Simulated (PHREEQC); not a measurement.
Predominance of Fe at 25 °C: total Fe 1e-05 mol/kgw, F 0.0026, in an inert sodium salt; pH is set by adding NaOH or an inert acid, and the ionic strength runs from 0.11 to 0.25 mol/kgw over the map. No CO2 enters from the air. The second axis is pe, inside the stability field of water, with full redox equilibrium. Solids allowed: Hematite, Magnetite. Others were left out.  Each point names the form that holds most of the Fe.

Equilibrium calculation in PHREEQC: ion-association model, wateq4f.dat.

Question: Which form predominates at each of these points? (1) pH 12, pe -10 (Eh -0.59 V); (2) pH 4, pe 0 (Eh 0.00 V); (3) pH 2, pe 0 (Eh 0.00 V); (4) pH 9, pe 3 (Eh 0.18 V).

Answer: (1) Magnetite (solid); (2) Fe+2; (3) Fe+2; (4) Hematite (solid).

Phases and species missing from the database can't appear, and slow reactions may keep a real system off this map. Fluoro complexes past AlF4- and FeF3 are missing from the database. Solid Fe(OH)2 and iron metal are not in the database.
